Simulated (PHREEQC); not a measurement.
Predominance of Cu at 25 °C: total Cu 1e-05 mol/kgw, P 0.00027, in an inert sodium salt; pH is set by adding NaOH or an inert acid, and the ionic strength runs from 0.011 to 0.15 mol/kgw over the map. No CO2 enters from the air. The second axis is pe, inside the stability field of water, with full redox equilibrium. Solids allowed: Tenorite, Cu3(PO4)2:3H2O, CuMetal, Cuprite. Others were left out.  Each point names the form that holds most of the Cu.

The numbers come from PHREEQC with the ion-association model, wateq4f.dat.

Q: Which form predominates at each of these points? (1) pH 8, pe 6.5 (Eh 0.38 V); (2) pH 2, pe 14 (Eh 0.83 V); (3) pH 12, pe 5 (Eh 0.30 V); (4) pH 12, pe -10 (Eh -0.59 V); (5) pH 2, pe 5 (Eh 0.30 V).

A: (1) Tenorite (solid); (2) Cu+2; (3) Tenorite (solid); (4) CuMetal (solid); (5) Cu+2.

Phases and species missing from the database can't appear, and slow reactions may keep a real system off this map. H3PO4, which wateq4f.dat lacks, is added to it with the constant of phreeqc.dat. The database has no phosphate complexes of Cu.
